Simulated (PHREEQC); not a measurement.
PHREEQC input (ion-association model, phreeqc.dat):

```
SOLUTION 1
  temp 65
  units mol/kgw
  pH 7 charge
  Br 0.2118
  Na 0.2135
  N(-3) 0.0018
  F 0.0035
END
```

Output:

```
Initial solution 1.

-----------------------------Solution composition------------------------------

	Elements           Molality       Moles

	Br                2.118e-01   2.118e-01
	F                 3.500e-03   3.500e-03
	N(-3)             1.800e-03   1.800e-03
	Na                2.135e-01   2.135e-01

----------------------------Description of solution----------------------------

                                       pH  =   6.016      Charge balance
                                       pe  =   4.000
    Specific Conductance (µS/cm,  65°C)  = 42624
                        Density (g/cm³)  =   0.99666
                               Volume (L)  =   1.02536
                        Activity of water  =   0.993
                 Ionic strength (mol/kgw)  =   2.151e-01
                       Mass of water (kg)  =   1.000e+00
                 Total alkalinity (eq/kg)  =   1.554e-19
                       Temperature (°C)  =  65.00
                  Electrical balance (eq)  =  -2.568e-15
 Percent error, 100*(Cat-|An|)/(Cat+|An|)  =  -0.00
                               Iterations  =   5
                                  Total H  = 1.110196e+02
                                  Total O  = 5.550622e+01

----------------------------Distribution of species----------------------------

                                               Log       Log       Log    mole V
   Species          Molality    Activity  Molality  Activity     Gamma  cm³/mol

   H+              1.233e-06   9.641e-07    -5.909    -6.016    -0.107      0.00
   OH-             1.895e-07   1.294e-07    -6.722    -6.888    -0.166     -3.25
   H2O             5.551e+01   9.927e-01     1.744    -0.003     0.000     18.37
Br            2.118e-01
   Br-             2.118e-01   1.417e-01    -0.674    -0.849    -0.175     25.57
F             3.500e-03
   F-              3.302e-03   2.254e-03    -2.481    -2.647    -0.166     -1.38
   NaF             1.912e-04   2.009e-04    -3.718    -3.697     0.022      8.23
   HF              6.718e-06   7.059e-06    -5.173    -5.151     0.022     13.65
   HF2-            9.637e-08   6.993e-08    -7.016    -7.155    -0.139     23.15
H(0)          8.816e-24
   H2              4.408e-24   4.632e-24   -23.356   -23.334     0.022     28.58
N(-3)         1.800e-03
   NH4+            1.792e-03   1.172e-03    -2.747    -2.931    -0.184     18.57
   NH3             7.858e-06   8.257e-06    -5.105    -5.083     0.022     24.73
Na            2.135e-01
   Na+             2.133e-01   1.549e-01    -0.671    -0.810    -0.139      0.34
   NaF             1.912e-04   2.009e-04    -3.718    -3.697     0.022      8.23
   NaOH            1.908e-18   2.004e-18   -17.720   -17.698     0.022     (0)
O(0)          8.782e-35
   O2              4.391e-35   4.614e-35   -34.357   -34.336     0.022     32.59

------------------------------Saturation indices-------------------------------

  Phase               SI** log IAP   log K(338 K,   1 atm)

  H2(g)           -20.20    -23.33   -3.14  H2
  H2O(g)           -0.61     -0.00    0.61  H2O
  NH3(g)           -6.16     -5.08    1.08  NH3
  O2(g)           -31.26    -34.34   -3.08  O2

**For a gas, SI = log10(fugacity). Fugacity = pressure * phi / 1 atm.
  For ideal gases, phi = 1.
```

No solid was allowed to form. Complexes and solids missing from the database can't appear. At this temperature some constants are extrapolated from 25 °C, and those without enthalpy data are left unchanged. Rows of some solids may be left out of the saturation table. The pe isn't typed and stays at its default of 4, so the indices of metals, sulfur and redox gases mean little. Solids whose constants lack an enthalpy keep their 25 °C log K in the table.
